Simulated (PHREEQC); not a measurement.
1.9 mol of Quartz (SiO2) reacts with 1 kg of water at 25 °C by the database's rate law, with 28 m² per mol, salt factor 1. O2 is buffered at 0.21 atm. The system is closed to CO2. Precipitation was switched off in this run.

Base run: PHREEQC, ion-association model, phreeqc.dat. Each further column changes one thing. The table gives dissolved Si (mol/kgw).

| time (s) | base | surface area ten times larger | temperature from 25 to 40 °C |
|---|---|---|---|
| 40000 | 4.32e-8 | 4.31e-7 | 2.46e-7 |
| 100000 | 1.08e-7 | 1.07e-6 | 6.14e-7 |
| 252000 | 2.72e-7 | 2.69e-6 | 1.54e-6 |
| 634000 | 6.83e-7 | 6.63e-6 | 3.85e-6 |
| 1590000 | 1.70e-6 | 1.58e-5 | 9.50e-6 |
| 2520000 | 2.69e-6 | 2.40e-5 | 1.48e-5 |
| 6340000 | 6.63e-6 | 5.03e-5 | 3.48e-5 |
| 1.59e7 | 1.58e-5 | 8.45e-5 | 7.44e-5 |
| 4.00e7 | 3.54e-5 | 0.000103 | 0.000130 |

 Constants without temperature data keep their 25 °C values here.
